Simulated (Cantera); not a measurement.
**Stirred combustor or abatement burner**

A perfectly stirred reactor is fed with 7.75 % C2H6, 19.4 % O2, 72.9 % N2, at 0.888 atm; it is adiabatic with a 575 K inlet, and is followed from long to short residence time, starting on the burning branch (τ in s: 0.13, 0.034, 0.0092, 0.0024, 0.00065, 0.00017, 4.6e-05, 1.2e-05, 3.3e-06).

Cantera simulation using GRI-Mech 3.0 (53 species, 325 reactions); the numbers are that mechanism's predictions, not measurements.

```json
[
 {"τ (s)": "0.13", "T (K)": "2213", "x C2H6": "2.80e-7", "x O2": "9.16e-5", "x O": "4.68e-5", "x CH3": "8.15e-6", "x H2O": "0.155", "x HCN": "4.54e-6"},
 {"τ (s)": "0.034", "T (K)": "2199", "x C2H6": "9.20e-7", "x O2": "0.000211", "x O": "0.000101", "x CH3": "1.70e-5", "x H2O": "0.154", "x HCN": "1.05e-5"},
 {"τ (s)": "0.0092", "T (K)": "2179", "x C2H6": "2.88e-6", "x O2": "0.000470", "x O": "0.000202", "x CH3": "3.67e-5", "x H2O": "0.153", "x HCN": "2.14e-5"},
 {"τ (s)": "0.0024", "T (K)": "2155", "x C2H6": "9.65e-6", "x O2": "0.00105", "x O": "0.000346", "x CH3": "9.46e-5", "x H2O": "0.151", "x HCN": "4.56e-5"},
 {"τ (s)": "0.00065", "T (K)": "2126", "x C2H6": "3.45e-5", "x O2": "0.00255", "x O": "0.000469", "x CH3": "0.000282", "x H2O": "0.150", "x HCN": "9.92e-5"},
 {"τ (s)": "0.00017", "T (K)": "2058", "x C2H6": "0.000164", "x O2": "0.00845", "x O": "0.000538", "x CH3": "0.00101", "x H2O": "0.148", "x HCN": "0.000148"},
 {"τ (s)": "4.6e-5", "T (K)": "575", "x C2H6": "0.0775", "x O2": "0.194", "x O": "<1e-12", "x CH3": "<1e-12", "x H2O": "<1e-12", "x HCN": "<1e-12"},
 {"τ (s)": "1.2e-5", "T (K)": "575", "x C2H6": "0.0775", "x O2": "0.194", "x O": "<1e-12", "x CH3": "<1e-12", "x H2O": "<1e-12", "x HCN": "<1e-12"},
 {"τ (s)": "3.3e-6", "T (K)": "575", "x C2H6": "0.0775", "x O2": "0.194", "x O": "<1e-12", "x CH3": "<1e-12", "x H2O": "<1e-12", "x HCN": "<1e-12"}
]
```
x: mole fraction; the columns are a selection and need not sum to one.
